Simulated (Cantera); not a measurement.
## Premixed flame

A freely propagating, adiabatic, planar premixed flame of 10.6 % CH4, 0.350 % C2H6, 18.7 % O2, 70.4 % N2, unburnt at 525 K and 101000 Pa; mixture-averaged transport, grid criteria slope 0.08 and curve 0.16, no radiation.

Model: GRI-Mech 3.0 (53 species, 325 reactions), integrated in Cantera. Burning velocities carry a grid error of a few per cent, more on coarse grids.

```tsv
z (mm)	T (K)	u (m/s)	x CH4	x C2H6	x O2	x H2	x CH2CO	x H2O2
-1.07	525	0.924	0.106	0.00350	0.186	0.00160	<1e-8	1.24e-8
-0.711	527	0.931	0.105	0.00349	0.186	0.00460	1.94e-8	1.46e-7
-0.533	538	0.953	0.104	0.00347	0.184	0.00861	2.13e-7	8.84e-7
-0.355	616	1.10	0.0984	0.00343	0.178	0.0165	3.86e-6	5.63e-6
-0.178	1066	1.95	0.0682	0.00322	0.140	0.0292	8.09e-5	1.41e-5
-0.0888	1486	2.75	0.0372	0.00184	0.0955	0.0354	0.000226	6.70e-6
0	1857	3.47	0.00956	0.000158	0.0475	0.0372	0.000197	1.42e-6
0.0888	2021	3.78	0.000944	1.35e-6	0.0196	0.0330	3.53e-5	3.02e-7
0.178	2064	3.85	5.23e-5	<1e-8	0.00958	0.0298	2.27e-6	1.63e-7
0.355	2095	3.89	1.46e-7	<1e-8	0.00518	0.0292	<1e-8	1.34e-7
0.711	2132	3.94	<1e-8	<1e-8	0.00380	0.0293	<1e-8	1.09e-7
1.42	2176	4.02	<1e-8	<1e-8	0.00266	0.0286	<1e-8	8.17e-8
2.84	2220	4.09	<1e-8	<1e-8	0.00157	0.0277	<1e-8	5.55e-8
```
x: mole fraction of selected species; z is measured from the peak of heat release.

```yaml
laminar_burning_velocity: 92.2 cm/s
thermal_thickness: 0.355 mm
peak x(H2): 0.0375
peak x(CH2CO): 0.000260
peak x(H2O2): 1.42e-5
grid_points: 149
```
